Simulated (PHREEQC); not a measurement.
Make-up at 20 °C: 0.38 mol/kgw KH2PO4, 0.00036 mol/kgw Na2B4O7, 0.17 mol/kgw KCl and 0.023 mol/kgw Cs2CO3. It is in equilibrium with CO2 at log p = -3.4 (atm). Otherwise closed; pH follows from the charge balance.

The numbers come from PHREEQC with the ion-association model, wateq4f.dat.

Precipitation was switched off in this run.

Q: Predict the pH, ionic strength.

A: pH 5.76; ionic strength 0.628 mol/kgw.

Q: In which forms is C present?

A: CO2 72 %, HCO3- 28 % of the C.

H3PO4, which wateq4f.dat lacks, is added to it with the constant of phreeqc.dat.
